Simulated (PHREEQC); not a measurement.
Part of a PHREEQC output (ion-association model, wateq4f.dat) (species under 1e-09 mol/kgw left out):

```
Initial solution 1.

-----------------------------Solution composition------------------------------

	Elements           Molality       Moles

	F                 7.600e-02   7.600e-02
	N(-3)             5.200e-02   5.200e-02
	Si                1.920e-06   1.920e-06

----------------------------Description of solution----------------------------

                                       pH  =   3.504      Charge balance
                                       pe  =   4.000
                        Activity of water  =   0.998
                 Ionic strength (mol/kgw)  =   5.237e-02
                       Mass of water (kg)  =   1.000e+00
                 Total alkalinity (eq/kg)  =  -2.400e-02
                       Temperature (°C)  =  25.00
                  Electrical balance (eq)  =  -5.382e-15
 Percent error, 100*(Cat-|An|)/(Cat+|An|)  =  -0.00
                               Iterations  =  15
                                  Total H  = 1.112444e+02
                                  Total O  = 5.550622e+01

----------------------------Distribution of species----------------------------

                                               Log       Log       Log    mole V
   Species          Molality    Activity  Molality  Activity     Gamma  cm³/mol

   H+              3.681e-04   3.136e-04    -3.434    -3.504    -0.070      0.00
   H2O             5.551e+01   9.979e-01     1.744    -0.001     0.000     18.07
F             7.600e-02
   F-              4.888e-02   3.951e-02    -1.311    -1.403    -0.092     (0)
   HF              1.836e-02   1.858e-02    -1.736    -1.731     0.005     (0)
   HF2-            3.485e-03   2.817e-03    -2.458    -2.550    -0.092     (0)
   H2F2            8.892e-04   9.000e-04    -3.051    -3.046     0.005     (0)
   SiF6-2          1.920e-06   8.790e-07    -5.717    -6.056    -0.339     (0)
N(-3)         5.200e-02
   NH4+            5.200e-02   4.256e-02    -1.284    -1.371    -0.087     (0)
   NH3             7.734e-08   7.734e-08    -7.112    -7.112     0.000     (0)
Si            1.920e-06
   SiF6-2          1.920e-06   8.790e-07    -5.717    -6.056    -0.339     (0)

------------------------------Saturation indices-------------------------------

  Phase               SI** log IAP   log K(298 K,   1 atm)

  Chalcedony      -10.25    -13.80   -3.55  SiO2
  Cristobalite    -10.22    -13.80   -3.59  SiO2
  H2(g)           -15.01    -18.16   -3.15  H2
  H2O(g)           -1.51     -0.00    1.51  H2O
  NH3(g)           -8.88     -7.11    1.77  NH3
  O2(g)           -53.18    -56.07   -2.89  O2
  Quartz           -9.82    -13.80   -3.98  SiO2
  Silicagel       -10.79    -13.80   -3.02  SiO2
  SiO2(a)         -11.09    -13.80   -2.71  SiO2

**For a gas, SI = log10(fugacity). Fugacity = pressure * phi / 1 atm.
  For ideal gases, phi = 1.
```

What share of the F does its main species hold, and what mean charge does dissolved F carry?

F- holds 64 % of the F; over all its species the charge per F is -0.69.

Precipitation was switched off in this run. SiF6-2 is the database's only silicon fluoride. Rows of some solids may be left out of the saturation table. The pe isn't typed and stays at its default of 4, so the indices of metals, sulfur and redox gases mean little.
